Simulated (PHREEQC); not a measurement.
PHREEQC input (ion-association model, phreeqc.dat):

```
SOLUTION 1
  temp 25
  units mol/kgw
  pH 7 charge
  F 0.34265
  N(-3) 0.17
  Si 4.8e-05
END
```

Output (species under 1e-08 mol/kgw left out):

```
Initial solution 1.

-----------------------------Solution composition------------------------------

	Elements           Molality       Moles

	F                 3.427e-01   3.427e-01
	N(-3)             1.700e-01   1.700e-01
	Si                4.800e-05   4.800e-05

----------------------------Description of solution----------------------------

                                       pH  =   3.015      Charge balance
                                       pe  =   4.000
    Specific Conductance (µS/cm,  25°C)  = 15612
                        Density (g/cm³)  =   1.00112
                               Volume (L)  =   1.00862
                        Activity of water  =   0.992
                 Ionic strength (mol/kgw)  =   1.712e-01
                       Mass of water (kg)  =   1.000e+00
                 Total alkalinity (eq/kg)  =  -1.727e-01
                       Temperature (°C)  =  25.00
                  Electrical balance (eq)  =  -6.495e-15
 Percent error, 100*(Cat-|An|)/(Cat+|An|)  =  -0.00
                               Iterations  =  13
                                  Total H  = 1.118649e+02
                                  Total O  = 5.550622e+01

----------------------------Distribution of species----------------------------

                                               Log       Log       Log    mole V
   Species          Molality    Activity  Molality  Activity     Gamma  cm³/mol

   H+              1.201e-03   9.654e-04    -2.920    -3.015    -0.095      0.00
   H2O             5.551e+01   9.922e-01     1.744    -0.003     0.000     18.07
F             3.427e-01
   HF              1.181e-01   1.229e-01    -0.928    -0.911     0.017     12.50
   F-              1.180e-01   8.488e-02    -0.928    -1.071    -0.143     -0.96
   HF2-            5.313e-02   4.002e-02    -1.275    -1.398    -0.123     22.42
   SiF6-2          4.800e-05   1.509e-05    -4.319    -4.821    -0.503     44.01
N(-3)         1.700e-01
   NH4+            1.700e-01   1.183e-01    -0.770    -0.927    -0.158     18.23
   NH3             6.713e-08   6.983e-08    -7.173    -7.156     0.017     24.42
Si            4.800e-05
   SiF6-2          4.800e-05   1.509e-05    -4.319    -4.821    -0.503     44.01

------------------------------Saturation indices-------------------------------

  Phase               SI** log IAP   log K(298 K,   1 atm)

  Chalcedony      -12.97    -16.52   -3.55  SiO2
  H2(g)           -14.08    -17.18   -3.10  H2
  H2O(g)           -1.51     -0.00    1.50  H2O
  NH3(g)           -8.95     -7.16    1.80  NH3
  O2(g)           -55.13    -58.03   -2.89  O2
  Quartz          -12.54    -16.52   -3.98  SiO2
  SiO2(a)         -13.81    -16.52   -2.71  SiO2

**For a gas, SI = log10(fugacity). Fugacity = pressure * phi / 1 atm.
  For ideal gases, phi = 1.
```

No solid was allowed to form. SiF6-2 is the database's only silicon fluoride. Rows of some solids may be left out of the saturation table. The pe isn't typed and stays at its default of 4, so the indices of metals, sulfur and redox gases mean little. The printed conductance leaves out ions that have no diffusion coefficient in the database.
